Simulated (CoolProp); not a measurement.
Isopentane at 459.31 K and 4.82 MPa flows at 14 m/s in a round tube of 10 mm bore and 45 µm roughness, fully developed (64/Re and Nu = 3.66 if laminar; Colebrook and Gnielinski if turbulent). Each further row changes one setting.

The numbers come from the reference Helmholtz-energy equation of state, Lemmon 2006 in CoolProp. It is a short technical equation, of lower accuracy than the large ones.

```
case             Reynolds number  Darcy friction factor  pressure drop (Pa/m)  heat-transfer coefficient (W/(m² K))  mass flow (kg/h)
---------------  ---------------  ---------------------  --------------------  ------------------------------------  ----------------
as stated                1130000                 0.0295                113000                                 41000              1540
velocity 28 m/s          2250000                 0.0295                450000                                 81800              3090
diameter 20 mm           2250000                 0.0242                   ___                                   ___               ___
```

Q: Some entries are withheld; supply them.

A: 
- diameter 20 mm, pressure drop (Pa/m): 46300
- diameter 20 mm, heat-transfer coefficient (W/(m² K)): 35200
- diameter 20 mm, mass flow (kg/h): 6170

Viscosity comes from a separate model (Chung 1988), a generic estimate that can be far off for the liquid and wasn't checked against measurements. Thermal conductivity comes from a separate model (Vassiliou 2015).
